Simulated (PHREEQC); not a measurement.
PHREEQC input (ion-association model, wateq4f.dat):

```
SOLUTION 1
  temp 80
  units mol/kgw
  pH 7 charge
  S(6) 0.114164
  Cu(2) 0.11
  Mn(2) 9.4e-05
END
```

Output (species under 1e-12 mol/kgw left out):

```
Initial solution 1.

-----------------------------Solution composition------------------------------

	Elements           Molality       Moles

	Cu(2)             1.100e-01   1.100e-01
	Mn(2)             9.400e-05   9.400e-05
	S(6)              1.142e-01   1.142e-01

----------------------------Description of solution----------------------------

                                       pH  =   3.030      Charge balance
                                       pe  =   4.000
                        Activity of water  =   0.997
                 Ionic strength (mol/kgw)  =   2.204e-01
                       Mass of water (kg)  =   1.000e+00
                 Total alkalinity (eq/kg)  =  -8.140e-03
                       Temperature (°C)  =  80.00
                  Electrical balance (eq)  =   1.056e-13
 Percent error, 100*(Cat-|An|)/(Cat+|An|)  =   0.00
                               Iterations  =  11
                                  Total H  = 1.110206e+02
                                  Total O  = 5.596288e+01

----------------------------Distribution of species----------------------------

                                               Log       Log       Log    mole V
   Species          Molality    Activity  Molality  Activity     Gamma  cm³/mol

   H+              1.204e-03   9.340e-04    -2.919    -3.030    -0.110      0.00
   OH-             3.879e-10   2.608e-10    -9.411    -9.584    -0.172     (0)
   H2O             5.551e+01   9.971e-01     1.744    -0.001     0.000     18.54
Cu(2)         1.100e-01
   Cu+2            5.547e-02   1.566e-02    -1.256    -1.805    -0.549     (0)
   CuSO4           5.453e-02   5.736e-02    -1.263    -1.241     0.022     (0)
   Cu2(OH)2+2      4.660e-06   1.229e-06    -5.332    -5.910    -0.579     (0)
   CuOH+           2.438e-07   1.672e-07    -6.613    -6.777    -0.164     (0)
   Cu(OH)2         3.544e-10   3.728e-10    -9.451    -9.428     0.022     (0)
Mn(2)         9.400e-05
   MnSO4           5.650e-05   5.944e-05    -4.248    -4.226     0.022     (0)
   Mn+2            3.750e-05   1.059e-05    -4.426    -4.975    -0.549     (0)
   MnOH+           1.805e-11   1.279e-11   -10.744   -10.893    -0.149     (0)
S(6)          1.142e-01
   CuSO4           5.453e-02   5.736e-02    -1.263    -1.241     0.022     (0)
   SO4-2           5.264e-02   1.302e-02    -1.279    -1.885    -0.607     (0)
   HSO4-           6.945e-03   4.845e-03    -2.158    -2.315    -0.156     (0)
   MnSO4           5.650e-05   5.944e-05    -4.248    -4.226     0.022     (0)

------------------------------Saturation indices-------------------------------

  Phase               SI** log IAP   log K(353 K,   1 atm)

  Antlerite        -3.48      4.81    8.29  Cu3(OH)4SO4
  Birnessite      -28.46     15.14   43.60  MnO2
  Brochantite      -6.28      9.06   15.34  Cu4(OH)6SO4
  Chalcanthite     -1.22     -3.70   -2.48  CuSO4:5H2O
  Cu(OH)2          -2.65      4.25    6.90  Cu(OH)2
  CuOCuSO4         -6.91      0.56    7.47  CuO:CuSO4
  CuSO4            -4.63     -3.69    0.94  CuSO4
  H2(g)           -14.06    -17.41   -3.35  H2
  H2O(g)           -0.31     -0.00    0.31  H2O
  Hausmannite     -32.23     17.31   49.54  Mn3O4
  Langite          -3.21      9.06   12.27  Cu4(OH)6SO4:H2O
  Manganite       -17.23      8.11   25.34  MnOOH
  MnSO4            -7.76     -6.86    0.90  MnSO4
  Nsutite         -27.42     15.14   42.56  MnO2
  O2(g)           -39.47    -42.58   -3.11  O2
  Pyrochroite     -14.12      1.08   15.20  Mn(OH)2
  Pyrolusite      -18.81     15.14   33.95  MnO2
  Tenorite         -1.63      4.25    5.88  CuO

**For a gas, SI = log10(fugacity). Fugacity = pressure * phi / 1 atm.
  For ideal gases, phi = 1.
```

Precipitation was switched off in this run. Constants without temperature data keep their 25 °C values here. Rows of some solids may be left out of the saturation table. The pe isn't typed and stays at its default of 4, so the indices of metals, sulfur and redox gases mean little. Solids whose constants lack an enthalpy keep their 25 °C log K in the table.
